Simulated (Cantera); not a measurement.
## Gas activation for diamond growth

An isothermal, constant-pressure homogeneous reactor starts with 0.209 % CH4, 99.5 % H2, 0.259 % O2, equivalence ratio 190, at 2398 K and 10.00 Torr.

Cantera simulation using GRI-Mech 3.0 (53 species, 325 reactions); the numbers are that mechanism's predictions, not measurements. Radical loss at walls, strong at low pressure, is not modelled.

| t (s) | x CH4 | x H2 | x O2 | x H2O2 | x CH2CO | x CO | x HO2 |
|---|---|---|---|---|---|---|---|
| 0.000100 | 0.00207 | 0.995 | 0.00257 | 1.69e-7 | <1e-12 | 1.20e-9 | 5.37e-6 |
| 0.000376 | 0.00205 | 0.994 | 0.00243 | 1.43e-7 | 2.97e-12 | 7.72e-8 | 4.53e-6 |
| 0.00141 | 0.00188 | 0.988 | 0.000983 | 3.18e-8 | 5.58e-10 | 3.46e-6 | 9.53e-7 |
| 0.00532 | 0.00160 | 0.981 | 3.39e-8 | <1e-12 | 1.58e-9 | 1.31e-5 | 1.92e-11 |
| 0.0200 | 0.000769 | 0.968 | 8.58e-10 | <1e-12 | 2.12e-8 | 9.36e-5 | <1e-12 |
| 0.0752 | 0.000101 | 0.954 | 1.95e-9 | <1e-12 | 3.49e-8 | 0.000523 | 1.24e-12 |
| 0.283 | 1.48e-5 | 0.928 | 2.96e-9 | <1e-12 | 5.85e-9 | 0.00169 | 1.17e-12 |
| 1.06 | 1.01e-12 | 0.884 | 7.32e-9 | <1e-12 | <1e-12 | 0.00197 | 1.69e-12 |
| 4.00 | <1e-12 | 0.867 | 9.98e-9 | <1e-12 | <1e-12 | 0.00195 | 1.98e-12 |
x: mole fraction; the columns are a selection and need not sum to one.

Equilibrium at this temperature and pressure: CH4 <1e-12, H2 0.867, O2 1.00e-8, H2O2 <1e-12, CH2CO <1e-12, CO 0.00195, HO2 1.99e-12 (gas phase only).
